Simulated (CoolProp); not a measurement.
A single-stage vapour-compression cycle with the fluid: evaporating at 321.15 K (dew point), condensing at 369.15 K (bubble point), superheat 2 K, subcooling 2 K, compressor efficiency 0.7, no pressure losses. The same conditions are run with several fluids, on thermodynamics alone (safety and materials aside).

The numbers come from the reference Helmholtz-energy equation of state of each fluid (ethanol: Schroeder 2014; diethyl ether: Thol 2014; R113: Marx 1992; chlorine: Thol 2021; R11: Jacobsen 1992; R1336mzz(E): Akasaka 2023) in CoolProp.

### Question
Rank ethanol, diethyl ether, R113, chlorine, R11, R1336mzz(E) by cooling COP, highest first.

### Answer
ethanol (4.19), R11 (3.93), R113 (3.78), diethyl ether (3.68), chlorine (3.62), R1336mzz(E) (3.05)

```
fluid          pressure ratio  discharge temperature (K)  refrigerating effect (kJ/kg)  volumetric capacity (kJ/m³)
-------------  --------------  -------------------------  ----------------------------  ---------------------------
ethanol                  7.31                      434.1                           765                          355
diethyl ether            3.72                      369.2                           234                         1100
R113                     3.86                      369.2                           101                          754
chlorine                 2.62                      434.1                           178                         7680
R11                      3.39                      385.5                           130                         1580
R1336mzz(E)              3.38                      369.1                          70.7                         2010
```

The compression ends wet for: diethyl ether; R113; R1336mzz(E).
